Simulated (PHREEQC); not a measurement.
Solution (25 °C): 0.089 mol ZnSO4, 0.22 mol NaCl and 0.00078 mol MnSO4 per kg of water. Closed to the air; pH follows from the charge balance.

Model: ion-association model, phreeqc.dat, run in PHREEQC.

**Question.** Give the saturation index SI = log(IAP/K) of Zn(OH)2(e) (Zn(OH)2), Halite (NaCl), before anything precipitates. Which could form?

**Answer.** Zn(OH)2(e) -2.86; Halite -3.24. All of them are undersaturated. (pH 5.29.)

A positive SI says that a solid can form, not how fast.
